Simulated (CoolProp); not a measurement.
The fluid at 293.15 K and 0.299 MPa is throttled through a valve to 0.132 MPa with no heat exchange. The same conditions are run with several fluids, on thermodynamics alone (safety and materials aside).

Model: reference Helmholtz-energy equation of state of each fluid (the fluoroketone C6F12O (FK-5-1-12): McLinden 2015; m-xylene: Zhou 2012; decamethylcyclopentasiloxane (D5): Thol 2019; isohexane: Lemmon 2006; acetone: Lemmon 2006), in CoolProp.

| fluid | temperature change (K) | final density (kg/m³) |
|---|---|---|
| the fluoroketone C6F12O (FK-5-1-12) | ___ | ___ |
| m-xylene | +0.1 | 864 |
| decamethylcyclopentasiloxane (D5) | +0.1 | ___ |
| isohexane | +0.1 | ___ |
| acetone | +0.1 | ___ |

### Question
Fill in the missing entries.

### Answer

- the fluoroketone C6F12O (FK-5-1-12), temperature change (K): +0.0
- the fluoroketone C6F12O (FK-5-1-12), final density (kg/m³): 1620
- decamethylcyclopentasiloxane (D5), final density (kg/m³): 959
- isohexane, final density (kg/m³): 653
- acetone, final density (kg/m³): 790
